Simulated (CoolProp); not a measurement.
Acetone at 293.15 K and 0.0171 MPa is compressed adiabatically to 0.0809 MPa with isentropic efficiency 0.9. Each further row changes one setting.

Computed with CoolProp (reference Helmholtz-energy equation of state, Lemmon 2006). It is a short technical equation, of lower accuracy than the large ones.

```csv
case,work (kJ/kg),final temperature (K),final density (kg/m³)
as stated,(withheld),352.5,1.65
efficiency 1,69.6,(withheld),(withheld)
efficiency 0.65,(withheld),371.8,1.56
```

Fill in the missing entries.


- as stated, work (kJ/kg): 77.3
- efficiency 1, final temperature (K): 347.5
- efficiency 1, final density (kg/m³): 1.68
- efficiency 0.65, work (kJ/kg): 107
